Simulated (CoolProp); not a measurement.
A single-stage vapour-compression cycle with the fluid: evaporating at 258.15 K (dew point), condensing at 311.15 K (bubble point), superheat 10 K, subcooling 8 K, compressor efficiency 0.65, no pressure losses. The same conditions are run with several fluids, on thermodynamics alone (safety and materials aside).

Model: reference Helmholtz-energy equation of state of each fluid (isobutane: Bücker 2006; n-perfluorobutane: Gao 2022; R1123: Akasaka 2020; R404A: Lemmon 2003; CH2F2 (R32): Tillner-Roth 1997; R141b: Lemmon 2006), in CoolProp. Blends and air are pseudo-pure fits.

### Question
Rank isobutane, n-perfluorobutane, R1123, R404A, CH2F2 (R32), R141b by cooling COP, highest first.

### Answer
R141b (2.81), isobutane (2.68), CH2F2 (R32) (2.47), R404A (2.40), R1123 (2.31), n-perfluorobutane (2.28)

```
fluid              pressure ratio  discharge temperature (K)  refrigerating effect (kJ/kg)  volumetric capacity (kJ/m³)
-----------------  --------------  -------------------------  ----------------------------  ---------------------------
isobutane                    5.66                      336.3                           278                          669
n-perfluorobutane            6.82                      311.1                          59.6                          381
R1123                        4.25                      350.7                           128                         3620
R404A                        4.83                      342.0                           123                         2150
CH2F2 (R32)                  4.83                      400.2                           267                         3360
R141b                        9.19                      361.9                           200                          143
```

The compression ends wet for: n-perfluorobutane.
